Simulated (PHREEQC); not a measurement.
PHREEQC input (ion-association model, wateq4f.dat):

```
SOLUTION 1
  temp 25
  units mol/kgw
  pH 7 charge
  Cl 0.129
  S(6) 0.00106
  Zn 0.00106
  Cu(2) 0.019
END
```

Output (species under 1e-10 mol/kgw left out):

```
Initial solution 1.

-----------------------------Solution composition------------------------------

	Elements           Molality       Moles

	Cl                1.290e-01   1.290e-01
	Cu(2)             1.900e-02   1.900e-02
	S(6)              1.060e-03   1.060e-03
	Zn                1.060e-03   1.060e-03

----------------------------Description of solution----------------------------

                                       pH  =   1.136      Charge balance
                                       pe  =   4.000
                        Activity of water  =   0.996
                 Ionic strength (mol/kgw)  =   1.458e-01
                       Mass of water (kg)  =   1.000e+00
                 Total alkalinity (eq/kg)  =  -9.100e-02
                       Temperature (°C)  =  25.00
                  Electrical balance (eq)  =  -6.818e-17
 Percent error, 100*(Cat-|An|)/(Cat+|An|)  =  -0.00
                               Iterations  =   8
                                  Total H  = 1.111034e+02
                                  Total O  = 5.551046e+01

----------------------------Distribution of species----------------------------

                                               Log       Log       Log    mole V
   Species          Molality    Activity  Molality  Activity     Gamma  cm³/mol

   H+              9.027e-02   7.313e-02    -1.044    -1.136    -0.091      0.00
   H2O             5.551e+01   9.960e-01     1.744    -0.002     0.000     18.07
Cl            1.290e-01
   Cl-             1.267e-01   9.323e-02    -0.897    -1.030    -0.133     (0)
   CuCl+           2.041e-03   1.514e-03    -2.690    -2.820    -0.130     (0)
   ZnCl+           1.132e-04   8.401e-05    -3.946    -4.076    -0.130     (0)
   CuCl2           7.331e-05   7.581e-05    -4.135    -4.120     0.015     (0)
   ZnCl2           7.930e-06   8.201e-06    -5.101    -5.086     0.015     (0)
   ZnCl3-          1.156e-06   8.578e-07    -5.937    -6.067    -0.130     (0)
   ZnCl4-2         1.207e-07   4.008e-08    -6.918    -7.397    -0.479     (0)
   CuCl3-          3.380e-08   2.508e-08    -7.471    -7.601    -0.130     (0)
Cu(2)         1.900e-02
   Cu+2            1.679e-02   6.034e-03    -1.775    -2.219    -0.445     (0)
   CuCl+           2.041e-03   1.514e-03    -2.690    -2.820    -0.130     (0)
   CuSO4           9.158e-05   9.471e-05    -4.038    -4.024     0.015     (0)
   CuCl2           7.331e-05   7.581e-05    -4.135    -4.120     0.015     (0)
   CuCl3-          3.380e-08   2.508e-08    -7.471    -7.601    -0.130     (0)
   CuOH+           1.108e-09   8.219e-10    -8.955    -9.085    -0.130     (0)
S(6)          1.060e-03
   HSO4-           7.279e-04   5.465e-04    -3.138    -3.262    -0.124     (0)
   SO4-2           2.346e-04   7.687e-05    -3.630    -4.114    -0.485     (0)
   CuSO4           9.158e-05   9.471e-05    -4.038    -4.024     0.015     (0)
   ZnSO4           5.834e-06   6.033e-06    -5.234    -5.219     0.015     (0)
   Zn(SO4)2-2      1.124e-08   3.769e-09    -7.949    -8.424    -0.475     (0)
Zn            1.060e-03
   Zn+2            9.317e-04   3.348e-04    -3.031    -3.475    -0.445     (0)
   ZnCl+           1.132e-04   8.401e-05    -3.946    -4.076    -0.130     (0)
   ZnCl2           7.930e-06   8.201e-06    -5.101    -5.086     0.015     (0)
   ZnSO4           5.834e-06   6.033e-06    -5.234    -5.219     0.015     (0)
   ZnCl3-          1.156e-06   8.578e-07    -5.937    -6.067    -0.130     (0)
   ZnCl4-2         1.207e-07   4.008e-08    -6.918    -7.397    -0.479     (0)
   Zn(SO4)2-2      1.124e-08   3.769e-09    -7.949    -8.424    -0.475     (0)

------------------------------Saturation indices-------------------------------

  Phase               SI** log IAP   log K(298 K,   1 atm)

  Antlerite       -14.53     -6.24    8.29  Cu3(OH)4SO4
  Atacamite        -9.41     -2.07    7.34  Cu2(OH)3Cl
  Bianchite        -5.84     -7.60   -1.76  ZnSO4:6H2O
  Brochantite     -21.53     -6.19   15.34  Cu4(OH)6SO4
  Chalcanthite     -3.70     -6.34   -2.64  CuSO4:5H2O
  Cu(OH)2          -8.59      0.05    8.64  Cu(OH)2
  CuOCuSO4        -17.81     -6.28   11.53  CuO:CuSO4
  CuSO4            -9.34     -6.33    3.01  CuSO4
  Goslarite        -5.64     -7.60   -1.96  ZnSO4:7H2O
  H2(g)           -10.27    -13.42   -3.15  H2
  H2O(g)           -1.51     -0.00    1.51  H2O
  Langite         -22.98     -6.19   16.79  Cu4(OH)6SO4:H2O
  Melanothallite   -8.01     -4.28    3.73  CuCl2
  O2(g)           -62.65    -65.54   -2.89  O2
  Tenorite         -7.57      0.05    7.62  CuO
  Zincite(c)      -12.35     -1.21   11.14  ZnO
  Zincosite       -10.60     -7.59    3.01  ZnSO4
  Zn(OH)2-a       -13.66     -1.21   12.45  Zn(OH)2
  Zn(OH)2-b       -12.96     -1.21   11.75  Zn(OH)2
  Zn(OH)2-c       -13.41     -1.21   12.20  Zn(OH)2
  Zn(OH)2-e       -12.71     -1.21   11.50  Zn(OH)2
  Zn(OH)2-g       -12.92     -1.21   11.71  Zn(OH)2
  Zn2(OH)2SO4     -16.30     -8.80    7.50  Zn2(OH)2SO4
  Zn2(OH)3Cl      -19.78     -4.58   15.20  Zn2(OH)3Cl
  Zn3O(SO4)2      -35.40    -16.38   19.02  ZnO:2ZnSO4
  Zn4(OH)6SO4     -39.61    -11.21   28.40  Zn4(OH)6SO4
  Zn5(OH)8Cl2     -48.86    -10.36   38.50  Zn5(OH)8Cl2
  ZnCl2           -12.57     -5.54    7.03  ZnCl2
  ZnMetal         -37.23    -11.48   25.76  Zn
  ZnO(a)          -12.52     -1.21   11.31  ZnO
  ZnSO4:H2O        -7.02     -7.59   -0.57  ZnSO4:H2O

**For a gas, SI = log10(fugacity). Fugacity = pressure * phi / 1 atm.
  For ideal gases, phi = 1.
```

This is a speciation only: nothing precipitates in the calculation. Complexes and solids missing from the database can't appear. Rows of some solids may be left out of the saturation table. The pe isn't typed and stays at its default of 4, so the indices of metals, sulfur and redox gases mean little.
